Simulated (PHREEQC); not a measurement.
Metal-bearing waste water: speciation

A solution holds 16 mmol/kgw FeSO4, 180 mmol/kgw MgSO4 and 15 mmol/kgw CaSO4, at 25 °C. Closed to the air; pH follows from the charge balance.

Equilibrium calculation in PHREEQC: ion-association model, phreeqc.dat.

### Question
Give the saturation index SI = log(IAP/K) of Gypsum (CaSO4:2H2O), Melanterite (FeSO4:7H2O), before anything precipitates. Which could form?

### Answer
Gypsum +0.23; Melanterite -2.13. Supersaturated: Gypsum. (pH 6.29.)
